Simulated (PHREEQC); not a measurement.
PHREEQC input (ion-association model, phreeqc.dat):

```
SOLUTION 1
  temp 20
  units mol/kgw
  pH 7 charge
  N(5) 0.0052
  Pb 0.0026
  S(6) 0.3
  Na 0.6
  C(4) 1 CO2(g) -3.5
END
```

Output (species under 1e-12 mol/kgw left out):

```
Initial solution 1.

-----------------------------Solution composition------------------------------

	Elements           Molality       Moles

	C(4)              1.685e-05   1.685e-05  Equilibrium with CO2(g)
	N(5)              5.200e-03   5.200e-03
	Na                6.000e-01   6.000e-01
	Pb                2.600e-03   2.600e-03
	S(6)              3.000e-01   3.000e-01

----------------------------Description of solution----------------------------

                                       pH  =   5.846      Charge balance
                                       pe  =   4.000
    Specific Conductance (µS/cm,  20°C)  = 29841
                        Density (g/cm³)  =   1.03623
                               Volume (L)  =   1.00699
                        Activity of water  =   0.986
                 Ionic strength (mol/kgw)  =   7.081e-01
                       Mass of water (kg)  =   1.000e+00
                 Total alkalinity (eq/kg)  =   4.134e-12
                       Total CO2 (mol/kg)  =   1.685e-05
                       Temperature (°C)  =  20.00
                  Electrical balance (eq)  =  -3.916e-11
 Percent error, 100*(Cat-|An|)/(Cat+|An|)  =  -0.00
                               Iterations  =  12
                                  Total H  = 1.110124e+02
                                  Total O  = 5.672186e+01

----------------------------Distribution of species----------------------------

                                               Log       Log       Log    mole V
   Species          Molality    Activity  Molality  Activity     Gamma  cm³/mol

   H+              1.890e-06   1.426e-06    -5.724    -5.846    -0.122      0.00
   OH-             7.795e-09   4.734e-09    -8.108    -8.325    -0.217     -2.83
   H2O             5.551e+01   9.862e-01     1.744    -0.006     0.000     18.05
C(4)          1.685e-05
   CO2             1.052e-05   1.239e-05    -4.978    -4.907     0.071     34.19
   HCO3-           5.270e-06   3.555e-06    -5.278    -5.449    -0.171     26.74
   NaHCO3          6.361e-07   7.488e-07    -6.196    -6.126     0.071      1.80
   PbHCO3+         2.981e-07   2.242e-07    -6.526    -6.649    -0.124     (0)
   PbCO3           1.231e-07   1.449e-07    -6.910    -6.839     0.071     (0)
   NaCO3-          7.318e-10   5.505e-10    -9.136    -9.259    -0.124      2.43
   CO3-2           5.071e-10   1.050e-10    -9.295    -9.979    -0.684     -2.28
   (CO2)2          2.018e-12   2.376e-12   -11.695   -11.624     0.071     68.37
N(5)          5.200e-03
   NO3-            5.195e-03   3.039e-03    -2.284    -2.517    -0.233     29.81
   PbNO3+          4.745e-06   3.569e-06    -5.324    -5.447    -0.124     (0)
Na            6.000e-01
   Na+             5.049e-01   3.639e-01    -0.297    -0.439    -0.142     -0.72
   NaSO4-          9.514e-02   6.417e-02    -1.022    -1.193    -0.171     21.41
   NaHCO3          6.361e-07   7.488e-07    -6.196    -6.126     0.071      1.80
   NaCO3-          7.318e-10   5.505e-10    -9.136    -9.259    -0.124      2.43
Pb            2.600e-03
   PbSO4           1.379e-03   1.623e-03    -2.861    -2.790     0.071     (0)
   Pb(SO4)2-2      9.668e-04   3.095e-04    -3.015    -3.509    -0.495     (0)
   Pb+2            2.480e-04   7.940e-05    -3.605    -4.100    -0.495    -14.25
   PbNO3+          4.745e-06   3.569e-06    -5.324    -5.447    -0.124     (0)
   PbOH+           1.423e-06   1.071e-06    -5.847    -5.970    -0.124     (0)
   PbHCO3+         2.981e-07   2.242e-07    -6.526    -6.649    -0.124     (0)
   PbCO3           1.231e-07   1.449e-07    -6.910    -6.839     0.071     (0)
   Pb2OH+3         2.469e-08   1.903e-09    -7.607    -8.720    -1.113     (0)
   Pb(OH)2         2.447e-10   2.881e-10    -9.611    -9.541     0.071     (0)
S(6)          3.000e-01
   SO4-2           2.015e-01   3.634e-02    -0.696    -1.440    -0.744     16.72
   NaSO4-          9.514e-02   6.417e-02    -1.022    -1.193    -0.171     21.41
   PbSO4           1.379e-03   1.623e-03    -2.861    -2.790     0.071     (0)
   Pb(SO4)2-2      9.668e-04   3.095e-04    -3.015    -3.509    -0.495     (0)
   HSO4-           6.020e-06   4.528e-06    -5.220    -5.344    -0.124     40.59

------------------------------Saturation indices-------------------------------

  Phase               SI** log IAP   log K(293 K,   1 atm)

  Anglesite         2.28     -5.54   -7.82  PbSO4
  Cerussite        -0.89    -14.08  -13.19  PbCO3
  CO2(g)           -3.50     -4.91   -1.41  CO2	 Pressure   0.0 atm, phi 1.000
  H2(g)           -19.73    -22.82   -3.09  H2
  H2O(g)           -1.64     -0.01    1.63  H2O
  O2(g)           -45.54    -48.39   -2.85  O2
  Pb(OH)2          -0.75      7.58    8.32  Pb(OH)2

**For a gas, SI = log10(fugacity). Fugacity = pressure * phi / 1 atm.
  For ideal gases, phi = 1.
```

Precipitation was switched off in this run. Examples of supersaturated solids here: Anglesite. Others may be too. Caution: at this ionic strength the ion-association model is outside its range; a Pitzer model would be the better tool where its parameters exist. Species that the database lacks are ignored. Rows of some solids may be left out of the saturation table. The pe isn't typed and stays at its default of 4, so the indices of metals, sulfur and redox gases mean little.
